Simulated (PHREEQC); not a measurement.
**City or well water**

Model water analysis in mg/L, 25 °C, pH 8.26, pe 0:

```
constituent           mg/L
------------------  ------
Na                    43.4
K                     35.2
Ca                    12.8
Mg                    14.1
Cl                     112
S(6) as SO4           15.8
Alkalinity as HCO3    73.1
Sr                   0.298
Ba                    2.75
Zn                  0.0352
B                   0.0216
Br                    0.16
F                     1.18
```

Valence states are taken as typed.

Model: ion-association model, wateq4f.dat, run in PHREEQC.

* **ionic strength**: 0.00568 mol/kgw
* **charge-balance error**: -1.2 %

```json
[
 {"species": "Cl-", "molality": "0.00316", "activity": "0.00291", "log γ": "-0.035"},
 {"species": "Na+", "molality": "0.00189", "activity": "0.00174", "log γ": "-0.035"},
 {"species": "HCO3-", "molality": "0.00115", "activity": "0.00106", "log γ": "-0.034"},
 {"species": "K+", "molality": "0.000900", "activity": "0.000830", "log γ": "-0.035"},
 {"species": "Mg+2", "molality": "0.000559", "activity": "0.000410", "log γ": "-0.134"},
 {"species": "Ca+2", "molality": "0.000308", "activity": "0.000225", "log γ": "-0.136"},
 {"species": "SO4-2", "molality": "0.000147", "activity": "0.000107", "log γ": "-0.137"},
 {"species": "F-", "molality": "6.03e-5", "activity": "5.56e-5", "log γ": "-0.035"},
 {"species": "Ba+2", "molality": "1.91e-5", "activity": "1.39e-5", "log γ": "-0.137"},
 {"species": "CO2", "molality": "1.31e-5", "activity": "1.31e-5", "log γ": "0.001"},
 {"species": "CO3-2", "molality": "1.24e-5", "activity": "9.04e-6", "log γ": "-0.136"},
 {"species": "MgSO4", "molality": "1.03e-5", "activity": "1.03e-5", "log γ": "0.001"}
]
```

This is a speciation only: nothing precipitates in the calculation. Examples of supersaturated solids here: Barite. Others may be too. Real BF4- forms and hydrolyses slowly; the run takes it at equilibrium. The database's zinc carbonate complexes are estimates, stronger than later reviews accept.
